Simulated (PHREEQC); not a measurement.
PHREEQC input (ion-association model, phreeqc.dat):

```
SOLUTION 1
  temp 20
  units mg/L
  pH 2.82
  pe 9.9
  Na 27.4
  K 2.51
  Ca 156
  Mg 3.85
  Cl 23.7
  S(6) 671 as SO4
  Pb 0.205
  Al 32.2
  O(0) 7.48
  Zn 5.33
  Sr 11.5
  Mn(2) 1.54
END
```

Output (species under 1e-10 mol/kgw left out):

```
Initial solution 1.

-----------------------------Solution composition------------------------------

	Elements           Molality       Moles

	Al                1.195e-03   1.195e-03
	Ca                3.896e-03   3.896e-03
	Cl                6.691e-04   6.691e-04
	K                 6.425e-05   6.425e-05
	Mg                1.585e-04   1.585e-04
	Mn(2)             2.806e-05   2.806e-05
	Na                1.193e-03   1.193e-03
	O(0)              4.679e-04   4.679e-04
	Pb                9.904e-07   9.904e-07
	S(6)              6.992e-03   6.992e-03
	Sr                1.314e-04   1.314e-04
	Zn                8.161e-05   8.161e-05

----------------------------Description of solution----------------------------

                                       pH  =   2.820
                                       pe  =   9.900
    Specific Conductance (µS/cm,  20°C)  = 1462
                        Density (g/cm³)  =   0.99911
                               Volume (L)  =   1.00184
                        Activity of water  =   1.000
                 Ionic strength (mol/kgw)  =   1.962e-02
                       Mass of water (kg)  =   1.000e+00
                 Total alkalinity (eq/kg)  =  -2.118e-03
                       Temperature (°C)  =  20.00
                  Electrical balance (eq)  =   8.996e-04
 Percent error, 100*(Cat-|An|)/(Cat+|An|)  =   4.14
                               Iterations  =   8
                                  Total H  = 1.110146e+02
                                  Total O  = 5.553465e+01

---------------------------------Redox couples---------------------------------

	Redox couple             pe  Eh (volts)

	O(-2)/O(0)          18.2141      1.0594

----------------------------Distribution of species----------------------------

                                               Log       Log       Log    mole V
   Species          Molality    Activity  Molality  Activity     Gamma  cm³/mol

   H+              1.699e-03   1.514e-03    -2.770    -2.820    -0.050      0.00
   H2O             5.551e+01   9.998e-01     1.744    -0.000     0.000     18.05
Al            1.195e-03
   AlSO4+          8.579e-04   7.494e-04    -3.067    -3.125    -0.059     (0)
   Al+3            2.638e-04   9.335e-05    -3.579    -4.030    -0.451    -41.36
   Al(SO4)2-       7.186e-05   6.277e-05    -4.144    -4.202    -0.059     (0)
   AlOH+2          7.437e-07   4.409e-07    -6.129    -6.356    -0.227    -27.28
   AlHSO4+2        1.665e-07   9.655e-08    -6.779    -7.015    -0.237     (0)
   Al(OH)2+        1.659e-09   1.456e-09    -8.780    -8.837    -0.057     (0)
Ca            3.896e-03
   Ca+2            3.051e-03   1.808e-03    -2.516    -2.743    -0.227    -17.90
   CaSO4           8.356e-04   8.394e-04    -3.078    -3.076     0.002      7.30
   CaHSO4+         8.934e-06   7.796e-06    -5.049    -5.108    -0.059     (0)
Cl            6.691e-04
   Cl-             6.690e-04   5.822e-04    -3.175    -3.235    -0.060     18.00
   ZnCl+           5.025e-08   4.378e-08    -7.299    -7.359    -0.060    -19.17
   MnCl+           3.607e-08   3.159e-08    -7.443    -7.500    -0.058     -4.37
   PbCl+           7.019e-09   6.125e-09    -8.154    -8.213    -0.059      7.82
K             6.425e-05
   K+              6.316e-05   5.492e-05    -4.200    -4.260    -0.061      8.93
   KSO4-           1.091e-06   9.576e-07    -5.962    -6.019    -0.057     34.06
Mg            1.585e-04
   Mg+2            1.189e-04   7.128e-05    -3.925    -4.147    -0.222    -21.33
   MgSO4           3.957e-05   3.975e-05    -4.403    -4.401     0.002      5.63
Mn(2)         2.806e-05
   Mn+2            2.222e-05   1.332e-05    -4.653    -4.875    -0.222    -19.52
   MnSO4           5.804e-06   5.830e-06    -5.236    -5.234     0.002     24.92
   MnCl+           3.607e-08   3.159e-08    -7.443    -7.500    -0.058     -4.37
Na            1.193e-03
   Na+             1.178e-03   1.030e-03    -2.929    -2.987    -0.058     -1.60
   NaSO4-          1.545e-05   1.356e-05    -4.811    -4.868    -0.057     14.80
O(0)          4.679e-04
   O2              2.340e-04   2.350e-04    -3.631    -3.629     0.002     29.98
Pb            9.904e-07
   Pb+2            5.170e-07   2.998e-07    -6.287    -6.523    -0.237    -15.18
   PbSO4           4.551e-07   4.572e-07    -6.342    -6.340     0.002     (0)
   Pb(SO4)2-2      1.122e-08   6.507e-09    -7.950    -8.187    -0.237     (0)
   PbCl+           7.019e-09   6.125e-09    -8.154    -8.213    -0.059      7.82
S(6)          6.992e-03
   SO4-2           4.619e-03   2.712e-03    -2.335    -2.567    -0.231     14.19
   AlSO4+          8.579e-04   7.494e-04    -3.067    -3.125    -0.059     (0)
   CaSO4           8.356e-04   8.394e-04    -3.078    -3.076     0.002      7.30
   HSO4-           4.110e-04   3.586e-04    -3.386    -3.445    -0.059     40.00
   Al(SO4)2-       7.186e-05   6.277e-05    -4.144    -4.202    -0.059     (0)
   MgSO4           3.957e-05   3.975e-05    -4.403    -4.401     0.002      5.63
   SrSO4           2.990e-05   3.004e-05    -4.524    -4.522     0.002     24.04
   ZnSO4           2.128e-05   2.137e-05    -4.672    -4.670     0.002     22.58
   NaSO4-          1.545e-05   1.356e-05    -4.811    -4.868    -0.057     14.80
   CaHSO4+         8.934e-06   7.796e-06    -5.049    -5.108    -0.059     (0)
   MnSO4           5.804e-06   5.830e-06    -5.236    -5.234     0.002     24.92
   KSO4-           1.091e-06   9.576e-07    -5.962    -6.019    -0.057     34.06
   Zn(SO4)2-2      8.449e-07   4.899e-07    -6.073    -6.310    -0.237    -17.11
   PbSO4           4.551e-07   4.572e-07    -6.342    -6.340     0.002     (0)
   AlHSO4+2        1.665e-07   9.655e-08    -6.779    -7.015    -0.237     (0)
   Pb(SO4)2-2      1.122e-08   6.507e-09    -7.950    -8.187    -0.237     (0)
Sr            1.314e-04
   Sr+2            1.015e-04   6.032e-05    -3.994    -4.220    -0.226    -17.38
   SrSO4           2.990e-05   3.004e-05    -4.524    -4.522     0.002     24.04
Zn            8.161e-05
   Zn+2            5.944e-05   3.496e-05    -4.226    -4.456    -0.230    -24.71
   ZnSO4           2.128e-05   2.137e-05    -4.672    -4.670     0.002     22.58
   Zn(SO4)2-2      8.449e-07   4.899e-07    -6.073    -6.310    -0.237    -17.11
   ZnCl+           5.025e-08   4.378e-08    -7.299    -7.359    -0.060    -19.17

------------------------------Saturation indices-------------------------------

  Phase               SI** log IAP   log K(293 K,   1 atm)

  Al(OH)3(a)       -6.70      4.43   11.13  Al(OH)3
  Alunite          -3.79     -4.56   -0.77  KAl3(SO4)2(OH)6
  Anglesite        -1.27     -9.09   -7.82  PbSO4
  Celestite        -0.16     -6.79   -6.63  SrSO4
  Gibbsite         -3.97      4.43    8.40  Al(OH)3
  Gypsum           -0.73     -5.31   -4.58  CaSO4:2H2O
  H2(g)           -25.48    -28.57   -3.09  H2
  H2O(g)           -1.63     -0.00    1.63  H2O
  Halite           -7.79     -6.22    1.57  NaCl
  Hausmannite     -34.56     27.73   62.29  Mn3O4
  Manganite       -11.86     13.48   25.34  MnOOH
  O2(g)            -0.77     -3.63   -2.85  O2
  Pb(OH)2          -9.21     -0.88    8.32  Pb(OH)2
  Pyrochroite     -14.44      0.76   15.20  Mn(OH)2
  Pyrolusite      -15.99     26.20   42.19  MnO2:H2O
  Sylvite          -8.37     -7.50    0.87  KCl
  Zn(OH)2(e)      -10.32      1.18   11.50  Zn(OH)2

**For a gas, SI = log10(fugacity). Fugacity = pressure * phi / 1 atm.
  For ideal gases, phi = 1.
```

No solid was allowed to form. Rows of some solids may be left out of the saturation table. The printed conductance leaves out ions that have no diffusion coefficient in the database.
